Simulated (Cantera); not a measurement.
**Fluorocarbon and chlorocarbon gases: CHF₃ + Si + H₂**

Feed: 1 mol CHF₃, a varied amount of Si, 1.3 mol H₂, at 80.0 Pa.

Cantera equilibrium calculation (NASA polynomials, part measured and part estimated; ideal gas, pure solids and liquids). Candidate condensed phases: C, C₆H₆, C₇H₈, C₈H₁₈, Si, SiC; 113 gas species. The tables' values for SiF₂, SiF₃ are old estimates. Kinetics and transport are ignored.

Stable condensed phases:

```
T in K \ n(Si) in mol
         0.05 0.23 0.41 0.59 0.77 0.95  1.1  1.3
   2073     A    A    A    A    A    A    A    B
   1998     A    A    A    A    A    A    B    B
   1923     A    A    A    A    A    A    B    B
   1848     A    A    A    A    A    B    B    B
   1773     A    A    A    A    A    B    B    B
   1698     A    A    A    A    A    B    B    B
   1623     A    A    A    A    A    B    B    B
   1548     A    A    A    A    A    B    B    B
   1473     A    A    A    A    B    B    B    B
   1398     A    A    A    A    B    B    B    B
   1323     A    A    A    A    B    B    B    B
   1248     A    A    A    A    B    B    B    B
```

A: C; B: C + SiC.
